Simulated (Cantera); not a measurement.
Standard-state values (1 bar) from the NASA 1993 polynomials, evaluated with Cantera. Values are per mole of reaction as written; species without (g) are pure solids or liquids, kept so even where they would boil at 1 bar. TiO: taken at fixed stoichiometry.

### Question
Between 300 and 1298 K, where is each reaction favourable under standard conditions?
- 0.8 Nb + O2(g) ⇌ 0.4 Nb2O5
- 1.333 Fe + O2(g) ⇌ 0.6667 Fe2O3
- 2 Cu + O2(g) ⇌ 2 CuO

### Answer
- 0.8 Nb + O2(g) ⇌ 0.4 Nb2O5: ΔG° is -706 kJ at 300 K and -535 kJ at 1298 K; it stays negative (K > 1). ΔH° is -748 kJ and ΔS° -164 J/K at 1298 K.
- 1.333 Fe + O2(g) ⇌ 0.6667 Fe2O3: ΔG° is -495 kJ at 300 K and -325 kJ at 1298 K; it stays negative (K > 1). ΔH° is -539 kJ and ΔS° -165 J/K at 1298 K.
- 2 Cu + O2(g) ⇌ 2 CuO: ΔG° is -256 kJ at 300 K and -83 kJ at 1298 K; it stays negative (K > 1). ΔH° is -296 kJ and ΔS° -164 J/K at 1298 K.
